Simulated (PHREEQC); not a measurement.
PHREEQC input (Pitzer model, pitzer.dat):

```
SOLUTION 1
  temp 25
  units mol/kgw
  pH 7 charge
  Cl 10.3
  Li 1.7
  Mg 4.3
END
```

Output (species under 1e-08 mol/kgw left out):

```
Initial solution 1.

-----------------------------Solution composition------------------------------

	Elements           Molality       Moles

	Cl                1.030e+01   1.030e+01
	Li                1.700e+00   1.700e+00
	Mg                4.300e+00   4.300e+00

----------------------------Description of solution----------------------------

                                       pH  =   3.010      Charge balance
                                       pe  =   4.000
    Specific Conductance (µS/cm,  25°C)  = 147755
                        Density (g/cm³)  =   1.27856
                               Volume (L)  =   1.15871
                        Activity of water  =   0.406
                 Ionic strength (mol/kgw)  =   1.460e+01
                       Mass of water (kg)  =   1.000e+00
                 Total alkalinity (eq/kg)  =   2.766e-14
                       Temperature (°C)  =  25.00
                  Electrical balance (eq)  =  -1.033e-11
 Percent error, 100*(Cat-|An|)/(Cat+|An|)  =  -0.00
                               Iterations  =  25
                         Gamma iterations  =   9
                      Osmotic coefficient  =   3.07309
                         Density of water  =   0.99704
                                  Total H  = 1.110124e+02
                                  Total O  = 5.550622e+01

----------------------------Distribution of species----------------------------

                                                    MacInnes  MacInnes
                                MacInnes       Log       Log       Log    mole V
   Species          Molality    Activity  Molality  Activity     Gamma  cm³/mol

   H+              3.702e-06   9.771e-04    -5.432    -3.010     2.422      0.00
   H2O             5.551e+01   4.056e-01     1.744    -0.392     0.000     18.07
Cl            1.030e+01
   Cl-             1.030e+01   9.057e+00     1.013     0.957    -0.056     21.01
Li            1.700e+00
   Li+             1.700e+00   2.351e+02     0.230     2.371     2.141      0.03
Mg            4.300e+00
   Mg+2            4.300e+00   1.000e+03     0.633     4.454     3.820    -14.13
   MgOH+           3.701e-06   1.832e-05    -5.432    -4.737     0.695     (0)

------------------------------Saturation indices-------------------------------

  Phase               SI** log IAP   log K(298 K,   1 atm)

  Bischofite       -0.58      4.02    4.59  MgCl2:6H2O
  Brucite          -7.42    -18.30  -10.88  Mg(OH)2
  H2O(g)           -1.89     -0.39    1.50  H2O
  MgCl2_2H2O       -8.97      5.58   14.56  MgCl2:2H2O
  MgCl2_4H2O       -2.18      4.80    6.98  MgCl2:4H2O

**For a gas, SI = log10(fugacity). Fugacity = pressure * phi / 1 atm.
  For ideal gases, phi = 1.
```

Precipitation was switched off in this run. Rows of some solids may be left out of the saturation table. The pe isn't typed and stays at its default of 4, so the indices of metals, sulfur and redox gases mean little.
